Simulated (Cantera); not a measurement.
A perfectly stirred reactor is fed with 2.03 % C2H4, 1.07 % O2, 96.9 % N2, equivalence ratio 5.7, at 14.0 bar; it is held at 1400 K, and followed from long to short residence time.

Detailed kinetics in Cantera: GRI-Mech 3.0 (53 species, 325 reactions). GRI-Mech 3.0 was tuned for natural gas; its chemistry of ethylene as a main component is partial and can be far from experiment. GRI-Mech 3.0 stops at C3 and has no aromatics, soot or wall deposition, so with more carbon than oxygen in the feed, carbon stays in small species such as C2H2 where larger ones or solid carbon would form. The pressure lies above the range GRI-Mech 3.0 was tuned for (to about 10 atm).

x: mole fraction; the columns are a selection and need not sum to one.

| τ (s) | x C2H4 | x O2 | x CO | x N2O | x HCN |
|---|---|---|---|---|---|
| 0.52 | 0.00188 | (withheld) | 0.0133 | 1.54e-9 | 3.53e-8 |
| 0.34 | 0.00199 | (withheld) | 0.0133 | 2.11e-9 | 3.83e-8 |
| 0.22 | 0.00213 | (withheld) | 0.0133 | 2.87e-9 | 4.16e-8 |
| 0.15 | 0.00228 | (withheld) | 0.0133 | 3.69e-9 | 4.47e-8 |
| 0.096 | 0.00248 | (withheld) | 0.0133 | 4.85e-9 | 4.85e-8 |
| 0.063 | 0.00271 | (withheld) | 0.0132 | 6.15e-9 | 5.24e-8 |
| 0.041 | 0.00300 | (withheld) | 0.0132 | 7.65e-9 | 5.68e-8 |
| 0.027 | 0.00332 | (withheld) | 0.0131 | 9.26e-9 | 6.14e-8 |
| 0.018 | 0.00369 | (withheld) | 0.0130 | 1.09e-8 | 6.64e-8 |
| 0.012 | 0.00412 | (withheld) | 0.0129 | 1.26e-8 | 7.19e-8 |
| 0.0076 | 0.00467 | (withheld) | 0.0127 | 1.44e-8 | 7.87e-8 |

Task: Fill in the missing entries.

Result: 
- 0.52, x O2: 0.000110
- 0.34, x O2: 0.000138
- 0.22, x O2: 0.000173
- 0.15, x O2: 0.000210
- 0.096, x O2: 0.000261
- 0.063, x O2: 0.000319
- 0.041, x O2: 0.000389
- 0.027, x O2: 0.000468
- 0.018, x O2: 0.000558
- 0.012, x O2: 0.000663
- 0.0076, x O2: 0.000800
